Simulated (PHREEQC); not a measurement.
Solution (25 °C): 0.15 mol/kgw HNO3, 8.8e-05 mol/kgw H4SiO4 and 3.6e-05 mol/kgw H3BO3. Closed to the air; pH follows from the charge balance.

Equilibrium calculation in PHREEQC: ion-association model, phreeqc.dat.

Question: Give the saturation index SI = log(IAP/K) of SiO2(a) (SiO2), Chalcedony (SiO2), Quartz (SiO2), before anything precipitates. Which could form?

Answer: SiO2(a) -1.32; Chalcedony -0.48; Quartz -0.06. All of them are undersaturated. (pH 0.92.)
